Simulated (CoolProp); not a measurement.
The fluid at 298.15 K and 5.3 MPa (liquid) is heated at constant pressure to 370.2 K. The same conditions are run with several fluids, on thermodynamics alone (safety and materials aside).

Values from CoolProp's reference Helmholtz-energy equation of state of each fluid (m-xylene: Zhou 2012; cyclopropane: Polt 1992; propylene glycol: Eisenbach 2021; n-perfluorohexane: Gao 2022; diethyl ether: Thol 2014). The equations of Platzer and Polt are older, rougher fits.

Problem. Rank m-xylene, cyclopropane, propylene glycol, n-perfluorohexane, diethyl ether by heat (kJ/kg), highest first.

Solution. propylene glycol (194), cyclopropane (185), diethyl ether (176), m-xylene (132), n-perfluorohexane (78.5)

```tsv
fluid	final density (kg/m³)
m-xylene	802
cyclopropane	491
propylene glycol	979
n-perfluorohexane	1490
diethyl ether	628
```
